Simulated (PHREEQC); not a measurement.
Solution (25 °C): 0.0011 mol/kgw KOH, 0.018 mol/kgw Al(NO3)3 and 0.01 mol/kgw CO2. Closed to the air; pH follows from the charge balance.

The numbers come from PHREEQC with the ion-association model, phreeqc.dat.

Q: Give the saturation index SI = log(IAP/K) of Al(OH)3(a) (Al(OH)3), Gibbsite (Al(OH)3), before anything precipitates. Which could form?

A: Al(OH)3(a) -0.97; Gibbsite +1.72. Supersaturated: Gibbsite. (pH 4.12.)
